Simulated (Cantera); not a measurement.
Cantera run:

```python
import numpy as np
import cantera as ct

gas_names = """
    C CN CO CO2 C2 CCN CNC C2N2 C2O C3 C3O2 C4 C4N2 C5 N NCO NO NO2 NO3 N2 N2O O O2 O3 Si SiC SiC2 SiN
    SiO SiO2 Si2 Si2C Si2N Si3
""".split()
cond_names = """
    C(gr) Si(cr) Si(L) SiC(b) SiO2(Lqz) SiO2(hqz) SiO2(L) Si2N2O(s) Si3N4(a)
""".split()


# ... load() reads the species with a 1 bar reference pressure and builds the phases ...
atoms = {
    'SiC': {'Si': 1, 'C': 1},
    'CO2': {'C': 1, 'O': 2},
    'N2': {'N': 2},
}
top_T = {'C(gr)': 4500, 'SiC(b)': 3050, 'Si2N2O(s)': 2100, 'Si3N4(a)': 2400}  # K; cautious upper limits of use, not melting points


# ... equilibrate(T, P, feed) seeds the gas with the atoms and calls Mixture.equilibrate('TP', solver="vcs", rtol=1e-11, max_steps=5000) ...
results = []
feed = {'SiC': 1, 'CO2': 0.012, 'N2': 1.4}  # mol
P = 4  # Pa
for T in [1073, 1123, 1173, 1223, 1273, 1323, 1373, 1423, 1473, 1523, 1573]:
    mix = equilibrate(T, P, feed)
    results.append((T, P, feed, dict(zip(mix.species_names, mix.species_moles))))

top = {s: max(r[3][s] / sum(r[3][g] for g in gas_names) for r in results) for s in gas_names}
cols = sorted((s for s in top if top[s] > 1e-05), key=lambda s: -top[s])[:8]
seen = [c for c in cond_names if any(r[3].get(c, 0) > 1e-12 for r in results)]
print("log10 of partial pressures in bar; condensed amounts in mol")
print(f"{'T/K':>10s}" + "".join(f"{s[:9]:>10s}" for s in cols + seen))
for T, P, feed, n in results:
    ng = sum(n[g] for g in gas_names)
    print(f"{T:10.4g}" + "".join(f"{np.log10(max(n[s] / ng * P / 1e5, 1e-99)):10.3f}" for s in cols)
          + "".join(f"{n.get(c, 0):10.4g}" for c in seen))
```

It prints:

```
log10 of partial pressures in bar; condensed amounts in mol
       T/K        N2        CO       SiO        Si     C(gr)    SiC(b) Si2N2O(s)  Si3N4(a)
      1073    -4.398   -10.074   -14.102   -17.537     1.012         0     0.024    0.3173
      1123    -4.398    -9.051   -12.681   -16.183   0.05991    0.9521   0.02397         0
      1173    -4.398    -7.703   -11.176   -15.152   0.05795    0.9534   0.02332         0
      1223    -4.402    -6.464    -9.793   -14.206   0.02394     0.976   0.01198         0
      1273    -4.404    -6.248    -8.829   -13.027         0     0.992  0.003965         0
      1323    -4.404    -6.251    -8.008   -11.872         0    0.9921  0.003768         0
      1373    -4.405    -6.263    -7.252   -10.798         0    0.9927  0.002676         0
      1423    -4.405    -6.296    -6.773    -9.902         0     0.994         0         0
      1473    -4.405    -6.296    -6.774    -9.306         0     0.994         0         0
      1523    -4.405    -6.295    -6.776    -8.750         0     0.994         0         0
      1573    -4.405    -6.294    -6.781    -8.232         0    0.9939         0         0
```

These are equilibrium values from Cantera (NASA tables, ideal gas, pure condensed phases), not measurements of a reactor. N2 is the only nitrogen source here; it is nearly inert below about 1500 K, so the nitride shown seldom forms there in practice. Mutual solubility and eutectic melting of coexisting phases are not modelled.
